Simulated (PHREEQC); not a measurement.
Predominance of Mn at 25 °C: total Mn 4e-06 mol/kgw, in an inert sodium salt; pH is set by adding NaOH or an inert acid, and the ionic strength runs from 0.010 to 0.15 mol/kgw over the map. No CO2 enters from the air. The second axis is pe, inside the stability field of water, with full redox equilibrium. Solids allowed: Pyrochroite, Pyrolusite, Manganite, Hausmannite, Bixbyite. Others were left out.  Each point names the form that holds most of the Mn.

Model: ion-association model, wateq4f.dat, run in PHREEQC.

Task: At pe = 0, how does the predominant form change with pH (grid from 1 to 13, step 1)?

Result: Mn+2 at pH 1 to 9; Hausmannite (solid) at pH 10 to 13.

Task: At pe = -6, how does the predominant form change with pH (grid from 8 to 13, step 1)?

Result: Mn+2 at pH 8 to 10; Pyrochroite (solid) at pH 11 to 13.

Phases and species missing from the database can't appear, and slow reactions may keep a real system off this map.
